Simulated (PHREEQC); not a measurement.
PHREEQC input (ion-association model, phreeqc.dat):

```
SOLUTION_MASTER_SPECIES
  Tma  Tma+  0  Tma  74.145  # tetramethylammonium, taken as a free cation
SOLUTION_SPECIES
  Tma+ = Tma+
    -log_k 0
    -gamma 4.0 0
SOLUTION 1
  temp 20
  units mol/kgw
  pH 7 charge
  F 0.069131
  Tma 3.1e-05
  Si 0.011
  N(-3) 0.022
END
```

Output (species under 1e-10 mol/kgw left out):

```
Initial solution 1.

-----------------------------Solution composition------------------------------

	Elements           Molality       Moles

	F                 6.913e-02   6.913e-02
	N(-3)             2.200e-02   2.200e-02
	Si                1.100e-02   1.100e-02
	Tma               3.100e-05   3.100e-05

----------------------------Description of solution----------------------------

                                       pH  =   2.922      Charge balance
                                       pe  =   4.000
    Specific Conductance (µS/cm,  20°C)  = 1743
                        Density (g/cm³)  =   0.99934
                               Volume (L)  =   1.00269
                        Activity of water  =   0.999
                 Ionic strength (mol/kgw)  =   3.426e-02
                       Mass of water (kg)  =   1.000e+00
                 Total alkalinity (eq/kg)  =  -4.710e-02
                       Temperature (°C)  =  20.00
                  Electrical balance (eq)  =   4.412e-14
 Percent error, 100*(Cat-|An|)/(Cat+|An|)  =   0.00
                               Iterations  =  14
                                  Total H  = 1.111047e+02
                                  Total O  = 5.550680e+01

----------------------------Distribution of species----------------------------

                                               Log       Log       Log    mole V
   Species          Molality    Activity  Molality  Activity     Gamma  cm³/mol

   H+              1.375e-03   1.196e-03    -2.862    -2.922    -0.061      0.00
   H2O             5.551e+01   9.993e-01     1.744    -0.000     0.000     18.05
F             6.913e-02
   SiF6-2          1.086e-02   5.602e-03    -1.964    -2.252    -0.287     42.78
   HF              2.290e-03   2.308e-03    -2.640    -2.637     0.003     12.26
   F-              1.681e-03   1.407e-03    -2.774    -2.852    -0.077     -1.25
   HF2-            1.416e-05   1.195e-05    -4.849    -4.923    -0.074     21.95
N(-3)         2.200e-02
   NH4+            2.200e-02   1.824e-02    -1.658    -1.739    -0.081     17.91
   NH3             6.022e-09   6.070e-09    -8.220    -8.217     0.003     24.19
Si            1.100e-02
   SiF6-2          1.086e-02   5.602e-03    -1.964    -2.252    -0.287     42.78
   H4SiO4          1.447e-04   1.458e-04    -3.840    -3.836     0.003     52.53
Tma           3.100e-05
   Tma+            3.100e-05   2.606e-05    -4.509    -4.584    -0.075     (0)

------------------------------Saturation indices-------------------------------

  Phase               SI** log IAP   log K(293 K,   1 atm)

  Chalcedony       -0.23     -3.84   -3.61  SiO2
  H2(g)           -13.88    -16.97   -3.09  H2
  H2O(g)           -1.63     -0.00    1.63  H2O
  NH3(g)          -10.12     -8.22    1.90  NH3
  O2(g)           -57.22    -60.08   -2.85  O2
  Quartz            0.22     -3.84   -4.06  SiO2
  SiO2(a)          -1.08     -3.84   -2.75  SiO2

**For a gas, SI = log10(fugacity). Fugacity = pressure * phi / 1 atm.
  For ideal gases, phi = 1.
```

No solid was allowed to form. The solution is supersaturated, for example in Quartz (slow to form), so a real one may precipitate; this is no full list. (CH3)4N+ isn't in the database: it is added as a free cation with an ion size of 4 Å. SiF6-2 is the database's only silicon fluoride. Rows of some solids may be left out of the saturation table. The pe isn't typed and stays at its default of 4, so the indices of metals, sulfur and redox gases mean little. The printed conductance leaves out ions that have no diffusion coefficient in the database.
